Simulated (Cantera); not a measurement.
Cantera with NASA thermochemical tables; ideal gases at 1 bar, condensed phases pure. Values are per mole of reaction as written; species without (g) are pure solids or liquids, kept so even where they would boil at 1 bar.

O3(g) + 6 Li ⇌ 3 Li2O, with ΔH° = -1937.9 kJ and ΔS° = -300.1 J/K at 300 K.

Q: How far is the shortcut ΔG° ≈ ΔH°(300 K) − T·ΔS°(300 K) from the full temperature-dependent value at 1248, 1298, 1348, 1398, 1448, 1498, 1548, 1598, 1648, 1698, 1748 K?

A: 
| T (K) | shortcut (kJ) | full (kJ) | difference (kJ) | difference in log10 K | condensed phases |
|---|---|---|---|---|---|
| 1248 | -1563.4 | -1523.2 | -40.2 | 1.68 | Li(l), Li2O(s) |
| 1298 | -1548.4 | -1506.4 | -42.1 | 1.69 | Li(l), Li2O(s) |
| 1348 | -1533.4 | -1489.6 | -43.8 | 1.70 | Li(l), Li2O(s) |
| 1398 | -1518.4 | -1472.9 | -45.5 | 1.70 | Li(l), Li2O(s) |
| 1448 | -1503.4 | -1456.4 | -47.1 | 1.70 | Li(l), Li2O(s) |
| 1498 | -1488.4 | -1439.9 | -48.5 | 1.69 | Li(l), Li2O(s) |
| 1548 | -1473.4 | -1423.5 | -49.9 | 1.68 | Li(l), Li2O(s) |
| 1598 | -1458.4 | -1407.2 | -51.2 | 1.67 | Li(l), Li2O(s) |
| 1648 | -1443.4 | -1391.0 | -52.4 | 1.66 | Li(l), Li2O(s) |
| 1698 | -1428.4 | -1374.8 | -53.6 | 1.65 | Li(l), Li2O(s) |
| 1748 | -1413.4 | -1358.8 | -54.6 | 1.63 | Li(l), Li2O(s) |
The shortcut ignores heat capacities and the phase changes listed.
